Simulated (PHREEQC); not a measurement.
Predominance of As at 25 °C: total As 5e-05 mol/kgw, C(4) 0.00085, in an inert sodium salt; pH is set by adding NaOH or an inert acid, and the ionic strength runs from 0.10 to 0.25 mol/kgw over the map. No CO2 enters from the air. The second axis is pe, inside the stability field of water, with full redox equilibrium; C(-4) is shut off. Solids allowed: Arsenolite, As_native. Others were left out.  Each point names the form that holds most of the As.

All values are PHREEQC results (ion-association model, wateq4f.dat), not measurements.

Question: At pe = 15, how does the predominant form change with pH (grid from 1 to 5, step 1)?

Answer: H3AsO4 (aq) at pH 1 to 2; H2AsO4- at pH 3 to 5.

Question: At pe = 0, how does the predominant form change with pH (grid from 1 to 13, step 1)?

Answer: As_native (solid) at pH 1 to 2; H3AsO3 (aq) at pH 3 to 7; HAsO4-2 at pH 8 to 11; AsO4-3 at pH 12 to 13.

Phases and species missing from the database can't appear, and slow reactions may keep a real system off this map.
